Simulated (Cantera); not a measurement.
A Cantera script and what it prints.

```python
import numpy as np
import cantera as ct

gas_names = """
    C CCL CCL2 CCL3 CCL4 CH CHCL CHCL3 CH2 CH2CL2 CH3 CH3CL CH4 C2 C2CL2 C2CL4 C2CL6 C2H C2HCL
    C2H2,acetylene C2H2,vinylidene C2H3,vinyl C2H4 C2H5 C2H6 C3 C3H3,propargyl C3H4,allene C3H4,propyne
    C3H4,cyclo- C3H5,allyl C3H6,propylene C3H6,cyclo- C3H7,n-propyl C3H7,i-propyl C3H8 C4 C4H2
    C4H4,1,3-cyclo- C4H6,butadiene C4H6,2-butyne C4H6,cyclo- C4H8,1-butene C4H8,cis2-buten
    C4H8,tr2-butene C4H8,isobutene C4H8,cyclo- C4H9,n-butyl C4H9,i-butyl C4H9,s-butyl C4H9,t-butyl
    C4H10,isobutane C4H10,n-butane C5 C5H6,1,3cyclo- C5H8,cyclo- C5H10,1-pentene C5H10,cyclo-
    C5H11,pentyl C5H11,t-pentyl C5H12,n-pentane C5H12,i-pentane CH3C(CH3)2CH3 C6H2 C6H5,phenyl C6H6
    C6H10,cyclo- C6H12,1-hexene C6H12,cyclo- C6H13,n-hexyl C7H7,benzyl C7H8 C7H14,1-heptene
    C7H15,n-heptyl C7H16,n-heptane C8H8,styrene C8H10,ethylbenz C8H16,1-octene C8H17,n-octyl
    C8H18,isooctane C8H18,n-octane C9H19,n-nonyl C10H8,naphthale C10H21,n-decyl C12H9,o-bipheny
    C12H10,bipheny CL CL2 H HCL H2 Si SiC SiC2 SiC4H12 SiCL SiCL2 SiCL3 SiCL4 SiH SiHCL3 SiH2 SiH2CL2
    SiH3 SiH3CL SiH4 Si2 Si2C Si3
""".split()
cond_names = """
    C(gr) C6H6(L) C7H8(L) C8H18(L),n-octa Si(cr) Si(L) SiC(b)
""".split()


def load(file, names, dense=False):
    # The tables refer to 1 bar. Condensed volumes are neglected.
    table = {s.name: s for s in ct.Species.list_from_file(file)}
    out = []
    for n in names:
        d = dict(table[n].input_data)
        d["thermo"] = dict(d["thermo"], **{"reference-pressure": 1e5})
        if dense:
            d["equation-of-state"] = {"model": "constant-volume", "density": "1e6 g/cm^3"}
        out.append(ct.Species.from_dict(d))
    return out


gas = ct.Solution(thermo="ideal-gas", species=load("nasa_gas.yaml", gas_names))
cond = {s.name: ct.Solution(thermo="fixed-stoichiometry", species=[s], name=s.name)
        for s in load("nasa_condensed.yaml", cond_names, dense=True)}
atoms = {
    'CH3SiCl3': {'C': 1, 'H': 3, 'Si': 1, 'CL': 3},
    'HCl': {'H': 1, 'CL': 1},
    'H2': {'H': 2},
}
top_T = {'C(gr)': 4500, 'SiC(b)': 3050}  # K; cautious upper limits of use, not melting points


def equilibrate(T, P, feed):
    n = {}
    for name, mol in feed.items():
        for a, k in atoms[name].items():
            n[a] = n.get(a, 0.0) + k * mol
    gas.TPX = T, P, n
    mass = sum(n.values()) * gas.mean_molecular_weight
    gas.equilibrate("TP")
    valid = [c for c in cond.values() if c.min_temp <= T <= top_T.get(c.name, c.max_temp)]
    mix = ct.Mixture([(gas, mass / gas.mean_molecular_weight)] + [(c, 0.0) for c in valid])
    mix.T, mix.P = T, P
    mix.equilibrate("TP", solver="vcs", rtol=1e-11, max_steps=5000)
    return mix


results = []
feed = {'CH3SiCl3': 1, 'HCl': 0.043, 'H2': 820}  # mol
P = 250  # Pa
for T in [1550, 1650, 1750, 1850, 1950, 2050, 2150, 2250, 2350, 2450, 2550]:
    mix = equilibrate(T, P, feed)
    results.append((T, P, feed, dict(zip(mix.species_names, mix.species_moles))))

top = {s: max(r[3][s] / sum(r[3][g] for g in gas_names) for r in results) for s in gas_names}
cols = sorted((s for s in top if top[s] > 0.0001), key=lambda s: -top[s])[:7]
seen = [c for c in cond_names if any(r[3].get(c, 0) > 1e-12 for r in results)]
print("log10 of partial pressures in bar; condensed amounts in mol")
print(f"{'T/K':>10s}" + "".join(f"{s[:9]:>10s}" for s in cols + seen))
for T, P, feed, n in results:
    ng = sum(n[g] for g in gas_names)
    print(f"{T:10.4g}" + "".join(f"{np.log10(max(n[s] / ng * P / 1e5, 1e-99)):10.3f}" for s in cols)
          + "".join(f"{n.get(c, 0):10.4g}" for c in seen))
```

It prints:

```
log10 of partial pressures in bar; condensed amounts in mol
       T/K        H2         H       HCL        Si        CL C2H2,acet    SiC(b)
      1550    -2.604    -5.804    -5.035    -8.871    -8.333    -8.724    0.9978
      1650    -2.604    -5.344    -5.036    -7.923    -7.881    -8.056    0.9934
      1750    -2.606    -4.936    -5.037    -7.134    -7.481    -7.366    0.9705
      1850    -2.608    -4.573    -5.041    -6.451    -7.125    -6.713     0.868
      1950    -2.614    -4.248    -5.048    -5.844    -6.807    -6.121    0.4659
      2050    -2.624    -3.956    -5.060    -5.567    -6.523    -5.859         0
      2150    -2.641    -3.695    -5.080    -5.562    -6.270    -5.861         0
      2250    -2.669    -3.464    -5.114    -5.568    -6.049    -5.873         0
      2350    -2.713    -3.260    -5.166    -5.584    -5.858    -5.896         0
      2450    -2.778    -3.086    -5.243    -5.609    -5.700    -5.935         0
      2550    -2.871    -2.942    -5.352    -5.643    -5.575    -6.002         0
```

Method: chemical equilibrium by Gibbs-energy minimisation in Cantera with the NASA 1993 tables (ideal gas, pure condensed phases). The feed counts by its element totals alone.
